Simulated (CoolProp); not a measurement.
The fluid at 298.15 K and 0.678 MPa is compressed adiabatically to 4.36 MPa with isentropic efficiency 1. The same conditions are run with several fluids, on thermodynamics alone (safety and materials aside).

Computed with CoolProp (reference Helmholtz-energy equation of state of each fluid (propylene: Lemmon 2013; ethane: Bücker 2006; CHF3 (R23): Penoncello 2003; hydrogen chloride: Thol 2018; CF4 (R14): Platzer 1990)). The equations of Platzer and Polt are older, rougher fits.

Q: Rank propylene, ethane, CHF3 (R23), hydrogen chloride, CF4 (R14) by work (kJ/kg), highest first.

A: ethane (163), hydrogen chloride (160), propylene (102), CHF3 (R23) (71.0), CF4 (R14) (57.6)

| fluid | final temperature (K) | final phase | final density (kg/m³) |
|---|---|---|---|
| propylene | 394.9 | gas | 80.7 |
| ethane | 401.0 | gas | 45.1 |
| CHF3 (R23) | 405.2 | gas | 102 |
| hydrogen chloride | 510.8 | gas | 39.2 |
| CF4 (R14) | 385.0 | supercritical | 126 |
